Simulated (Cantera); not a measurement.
Feed: 1 mol CHF3, 0.76 mol F2, equilibrated at 1950 K and 210 Torr.

These are equilibrium values from Cantera (NASA tables, ideal gas, pure condensed phases), not measurements of a reactor. Gases not in the tables: C2F6 and larger saturated fluorocarbons. The numbers say what is thermodynamically allowed, not how fast it happens.

```
species            before    after
----------------  -------  -------
HF                  0.529    0.515
CF4                 0.459    0.426
CF2               0.00933   0.0412
F                 0.00148   0.0143
CF                5.34e-6  5.14e-5
CHF3              1.88e-5  3.85e-6
CF3               0.00157  0.00319
C(graphite), mol    0.111   0.0853
```
Gas species are given as mole fractions.

Task: Name the change that produced these shifts.
(A) temperature from 1950 K to 1875 K
(B) pressure from 210 Torr to 10.0 Torr
(C) temperature from 1950 K to 1648 K
(D) temperature from 1950 K to 3148.15 K

Result: B, pressure from 210 Torr to 10.0 Torr
